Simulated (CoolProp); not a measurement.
A single-stage vapour-compression cycle with R1234ze(Z): evaporating at 309.15 K (dew point), condensing at 357.15 K (bubble point), superheat 8 K, subcooling 2 K, compressor efficiency 0.9, no pressure losses. Each further row changes one setting.

The numbers come from the reference Helmholtz-energy equation of state, Akasaka 2019 in CoolProp.

```tsv
case	cooling COP	pressure ratio	discharge temperature (K)	refrigerating effect (kJ/kg)	volumetric capacity (kJ/m³)
as stated	4.61	3.69	365.2	143	1720
evaporating temperature 314.15 K	5.36	3.16	365.0	146	2050
condensing temperature 352.15 K	5.33	3.28	360.4	150	1810
subcooling 7 K	4.85	3.69	365.2	150	1810
superheat 18 K	4.69	3.69	374.7	152	1760
compressor efficiency 0.8	4.10	3.69	368.6	143	1720
```
